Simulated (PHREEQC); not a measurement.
Solution (25 °C): 0.49 mmol/kgw Na2SeO4, 91 mmol/kgw H2SO4 and 50 mmol/kgw FeCl3. Closed to the air; pH follows from the charge balance.

Model: ion-association model, wateq4f.dat, run in PHREEQC.

Task: Give the saturation index SI = log(IAP/K) of Goethite (FeOOH), Fe(OH)3(a) (Fe(OH)3), Halite (NaCl), Hematite (Fe2O3), before anything precipitates. Which could form?

Result: Goethite +0.70; Fe(OH)3(a) -5.19; Halite -5.74; Hematite +3.42. Supersaturated: Goethite, Hematite. (pH 1.00.)

A positive SI says that a solid can form, not how fast.
